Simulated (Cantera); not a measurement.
What does this Cantera script print?

```python
import numpy as np
import cantera as ct

gas_names = [...]  # 109 gases of nasa_gas.yaml made of C, Cl, H, Si
cond_names = """
    C(gr) C6H6(L) C7H8(L) C8H18(L),n-octa Si(cr) Si(L) SiC(b)
""".split()


# ... load() reads the species with a 1 bar reference pressure and builds the phases ...
atoms = {
    'CH3SiCl3': {'C': 1, 'H': 3, 'Si': 1, 'CL': 3},
    'H2': {'H': 2},
}
top_T = {'C(gr)': 4500, 'SiC(b)': 3050}  # K; cautious upper limits of use, not melting points


# ... equilibrate(T, P, feed) seeds the gas with the atoms and calls Mixture.equilibrate('TP', solver="vcs", rtol=1e-11, max_steps=5000) ...
results = []
P = 1200  # Pa
for T in [1900, 1925, 1950, 1975, 2000, 2025, 2050, 2075, 2100, 2125, 2150, 2175, 2200]:
    for m in [74, 86, 100, 120, 140, 160, 180, 210, 250, 290, 330, 380]:
        feed = {'CH3SiCl3': 1, 'H2': m}  # mol
        mix = equilibrate(T, P, feed)
        results.append((T, P, feed, dict(zip(mix.species_names, mix.species_moles))))

for T, P, feed, n in results:
    print(f"{T:7g} {feed['H2']:10.4g}  " + (" + ".join(c for c in cond_names if n.get(c, 0) > 1e-12) or "gas only"))
```

Output:

```
   1900         74  SiC(b)
   1900         86  SiC(b)
   1900        100  SiC(b)
   1900        120  SiC(b)
   1900        140  SiC(b)
   1900        160  SiC(b)
   1900        180  SiC(b)
   1900        210  SiC(b)
   1900        250  SiC(b)
   1900        290  SiC(b)
   1900        330  SiC(b)
   1900        380  SiC(b)
   1925         74  SiC(b)
   1925         86  SiC(b)
   1925        100  SiC(b)
   1925        120  SiC(b)
   1925        140  SiC(b)
   1925        160  SiC(b)
   1925        180  SiC(b)
   1925        210  SiC(b)
   1925        250  SiC(b)
   1925        290  SiC(b)
   1925        330  SiC(b)
   1925        380  SiC(b)
   1950         74  SiC(b)
   1950         86  SiC(b)
   1950        100  SiC(b)
   1950        120  SiC(b)
   1950        140  SiC(b)
   1950        160  SiC(b)
   1950        180  SiC(b)
   1950        210  SiC(b)
   1950        250  SiC(b)
   1950        290  SiC(b)
   1950        330  SiC(b)
   1950        380  SiC(b)
   1975         74  SiC(b)
   1975         86  SiC(b)
   1975        100  SiC(b)
   1975        120  SiC(b)
   1975        140  SiC(b)
   1975        160  SiC(b)
   1975        180  SiC(b)
   1975        210  SiC(b)
   1975        250  SiC(b)
   1975        290  SiC(b)
   1975        330  SiC(b)
   1975        380  SiC(b)
   2000         74  SiC(b)
   2000         86  SiC(b)
   2000        100  SiC(b)
   2000        120  SiC(b)
   2000        140  SiC(b)
   2000        160  SiC(b)
   2000        180  SiC(b)
   2000        210  SiC(b)
   2000        250  SiC(b)
   2000        290  SiC(b)
   2000        330  SiC(b)
   2000        380  SiC(b)
   2025         74  SiC(b)
   2025         86  SiC(b)
   2025        100  SiC(b)
   2025        120  SiC(b)
   2025        140  SiC(b)
   2025        160  SiC(b)
   2025        180  SiC(b)
   2025        210  SiC(b)
   2025        250  SiC(b)
   2025        290  SiC(b)
   2025        330  SiC(b)
   2025        380  SiC(b)
   2050         74  SiC(b)
   2050         86  SiC(b)
   2050        100  SiC(b)
   2050        120  SiC(b)
   2050        140  SiC(b)
   2050        160  SiC(b)
   2050        180  SiC(b)
   2050        210  SiC(b)
   2050        250  SiC(b)
   2050        290  SiC(b)
   2050        330  SiC(b)
   2050        380  SiC(b)
   2075         74  SiC(b)
   2075         86  SiC(b)
   2075        100  SiC(b)
   2075        120  SiC(b)
   2075        140  SiC(b)
   2075        160  SiC(b)
   2075        180  SiC(b)
   2075        210  SiC(b)
   2075        250  SiC(b)
   2075        290  SiC(b)
   2075        330  SiC(b)
   2075        380  SiC(b)
   2100         74  SiC(b)
   2100         86  SiC(b)
   2100        100  SiC(b)
   2100        120  SiC(b)
   2100        140  SiC(b)
   2100        160  SiC(b)
   2100        180  SiC(b)
   2100        210  SiC(b)
   2100        250  SiC(b)
   2100        290  SiC(b)
   2100        330  SiC(b)
   2100        380  SiC(b)
   2125         74  SiC(b)
   2125         86  SiC(b)
   2125        100  SiC(b)
   2125        120  SiC(b)
   2125        140  SiC(b)
   2125        160  SiC(b)
   2125        180  SiC(b)
   2125        210  SiC(b)
   2125        250  SiC(b)
   2125        290  SiC(b)
   2125        330  SiC(b)
   2125        380  SiC(b)
   2150         74  SiC(b)
   2150         86  SiC(b)
   2150        100  SiC(b)
   2150        120  SiC(b)
   2150        140  SiC(b)
   2150        160  SiC(b)
   2150        180  SiC(b)
   2150        210  SiC(b)
   2150        250  SiC(b)
   2150        290  SiC(b)
   2150        330  SiC(b)
   2150        380  gas only
   2175         74  SiC(b)
   2175         86  SiC(b)
   2175        100  SiC(b)
   2175        120  SiC(b)
   2175        140  SiC(b)
   2175        160  SiC(b)
   2175        180  SiC(b)
   2175        210  SiC(b)
   2175        250  SiC(b)
   2175        290  gas only
   2175        330  gas only
   2175        380  gas only
   2200         74  SiC(b)
   2200         86  SiC(b)
   2200        100  SiC(b)
   2200        120  SiC(b)
   2200        140  SiC(b)
   2200        160  SiC(b)
   2200        180  SiC(b)
   2200        210  gas only
   2200        250  gas only
   2200        290  gas only
   2200        330  gas only
   2200        380  gas only
```

Method: chemical equilibrium by Gibbs-energy minimisation in Cantera with the NASA 1993 tables (ideal gas, pure condensed phases). The feed counts by its element totals alone. The tables' values for SiCl3 are old estimates.
